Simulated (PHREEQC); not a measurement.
PHREEQC input (ion-association model, wateq4f.dat):

```
SOLUTION 1
  temp 25
  units mmol/kgw
  pH 7 charge
  As(3) 2.1
  Na 7.3
  Cl 5.2
  C(4) 1 CO2(g) -3.4
END
```

Output (species under 1e-10 mol/kgw left out):

```
Initial solution 1.

-----------------------------Solution composition------------------------------

	Elements           Molality       Moles

	As(3)             2.100e-03   2.100e-03
	C(4)              1.734e-03   1.734e-03  Equilibrium with CO2(g)
	Cl                5.200e-03   5.200e-03
	Na                7.300e-03   7.300e-03

----------------------------Description of solution----------------------------

                                       pH  =   8.409      Charge balance
                                       pe  =   4.000
                        Activity of water  =   1.000
                 Ionic strength (mol/kgw)  =   7.318e-03
                       Mass of water (kg)  =   1.000e+00
                 Total alkalinity (eq/kg)  =   2.100e-03
                       Total CO2 (mol/kg)  =   1.734e-03
                       Temperature (°C)  =  25.00
                  Electrical balance (eq)  =  -1.709e-13
 Percent error, 100*(Cat-|An|)/(Cat+|An|)  =  -0.00
                               Iterations  =   5
                                  Total H  = 1.110201e+02
                                  Total O  = 5.551771e+01

----------------------------Distribution of species----------------------------

                                               Log       Log       Log    mole V
   Species          Molality    Activity  Molality  Activity     Gamma  cm³/mol

   OH-             2.811e-06   2.565e-06    -5.551    -5.591    -0.040     (0)
   H+              4.227e-09   3.902e-09    -8.374    -8.409    -0.035      0.00
   H2O             5.551e+01   9.997e-01     1.744    -0.000     0.000     18.07
As(3)         2.100e-03
   H3AsO3          1.752e-03   1.755e-03    -2.757    -2.756     0.001     (0)
   H2AsO3-         3.483e-04   3.184e-04    -3.458    -3.497    -0.039     (0)
   HAsO3-2         2.333e-10   1.628e-10    -9.632    -9.788    -0.156     (0)
C(4)          1.734e-03
   HCO3-           1.685e-03   1.545e-03    -2.773    -2.811    -0.038     (0)
   CO3-2           2.632e-05   1.857e-05    -4.580    -4.731    -0.152     (0)
   CO2             1.353e-05   1.355e-05    -4.869    -4.868     0.001     (0)
   NaHCO3          5.784e-06   5.794e-06    -5.238    -5.237     0.001     (0)
   NaCO3-          2.516e-06   2.306e-06    -5.599    -5.637    -0.038     (0)
Cl            5.200e-03
   Cl-             5.200e-03   4.747e-03    -2.284    -2.324    -0.040     (0)
Na            7.300e-03
   Na+             7.292e-03   6.670e-03    -2.137    -2.176    -0.039     (0)
   NaHCO3          5.784e-06   5.794e-06    -5.238    -5.237     0.001     (0)
   NaCO3-          2.516e-06   2.306e-06    -5.599    -5.637    -0.038     (0)

------------------------------Saturation indices-------------------------------

  Phase               SI** log IAP   log K(298 K,   1 atm)

  Arsenolite       -4.13     -5.51   -1.38  As2O3
  As_native       -27.45    -39.98  -12.53  As
  Claudetite       -4.17     -5.51   -1.34  As2O3
  CO2(g)           -3.40     -4.87   -1.47  CO2
  H2(g)           -24.82    -27.97   -3.15  H2
  H2O(g)           -1.51     -0.00    1.51  H2O
  Halite           -6.08     -4.50    1.58  NaCl
  Nahcolite        -4.44     -4.99   -0.55  NaHCO3
  Natron           -7.77     -9.08   -1.31  Na2CO3:10H2O
  O2(g)           -33.55    -36.45   -2.89  O2
  Thermonatrite    -9.21     -9.08    0.12  Na2CO3:H2O
  Trona           -13.28    -14.07   -0.80  NaHCO3:Na2CO3:2H2O

**For a gas, SI = log10(fugacity). Fugacity = pressure * phi / 1 atm.
  For ideal gases, phi = 1.
```

This is a speciation only: nothing precipitates in the calculation. Rows of some solids may be left out of the saturation table. The pe isn't typed and stays at its default of 4, so the indices of metals, sulfur and redox gases mean little.
